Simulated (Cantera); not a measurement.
An adiabatic, constant-volume homogeneous reactor starts with CH4 : O2 : N2 = 1 : 1.67 : 6.27 (molar parts), equivalence ratio 1.2, at 1250 K and 7500 Torr. Integrator tolerance rtol = 1e-08.

Cantera simulation using GRI-Mech 3.0 (53 species, 325 reactions); the numbers are that mechanism's predictions, not measurements. Above 3000 K some thermodynamic fits are extrapolated.

Problem. What does this change do: initial temperature 1250 to 1350 K?

Solution. 
| quantity | before | after |
|---|---|---|
| time of steepest temperature rise | 2.69 ms | 0.867 ms |
| temperature at 2.00 s | 3046 K | 3086 K |
| equilibrium temperature | 3046 K | 3086 K |
| x(CH4) at 2.00 s | 2.85e-12 (gas-phase equilibrium 3.39e-12) | 2.71e-12 (gas-phase equilibrium 3.24e-12) |
| x(O2) at 2.00 s | 0.00377 (gas-phase equilibrium 0.00377) | 0.00454 (gas-phase equilibrium 0.00454) |
| x(CH2O) at 2.00 s | 1.81e-8 (gas-phase equilibrium 1.81e-8) | 1.83e-8 (gas-phase equilibrium 1.83e-8) |
| x(H2O2) at 2.00 s | 1.00e-6 (gas-phase equilibrium 1.00e-6) | 1.11e-6 (gas-phase equilibrium 1.11e-6) |
| x(C2H) at 2.00 s | <1e-12 (gas-phase equilibrium <1e-12) | <1e-12 (gas-phase equilibrium <1e-12) |
| x(CH2CO) at 2.00 s | <1e-12 (gas-phase equilibrium <1e-12) | <1e-12 (gas-phase equilibrium <1e-12) |
| x(CO2) at 2.00 s | 0.0467 (gas-phase equilibrium 0.0467) | 0.0447 (gas-phase equilibrium 0.0447) |

Problem. What does this change do: initial temperature 1250 to 1025 K?

Solution. 
```tsv
quantity	before	after
time of steepest temperature rise	2.69 ms	56.9 ms
temperature at 2.00 s	3046 K	2953 K
equilibrium temperature	3046 K	2953 K
x(CH4) at 2.00 s	2.85e-12 (gas-phase equilibrium 3.39e-12)	3.54e-12 (gas-phase equilibrium 4.15e-12)
x(O2) at 2.00 s	0.00377 (gas-phase equilibrium 0.00377)	0.00220 (gas-phase equilibrium 0.00220)
x(CH2O) at 2.00 s	1.81e-8 (gas-phase equilibrium 1.81e-8)	1.81e-8 (gas-phase equilibrium 1.81e-8)
x(H2O2) at 2.00 s	1.00e-6 (gas-phase equilibrium 1.00e-6)	7.49e-7 (gas-phase equilibrium 7.49e-7)
x(C2H) at 2.00 s	<1e-12 (gas-phase equilibrium <1e-12)	<1e-12 (gas-phase equilibrium <1e-12)
x(CH2CO) at 2.00 s	<1e-12 (gas-phase equilibrium <1e-12)	<1e-12 (gas-phase equilibrium <1e-12)
x(CO2) at 2.00 s	0.0467 (gas-phase equilibrium 0.0467)	0.0512 (gas-phase equilibrium 0.0512)
```
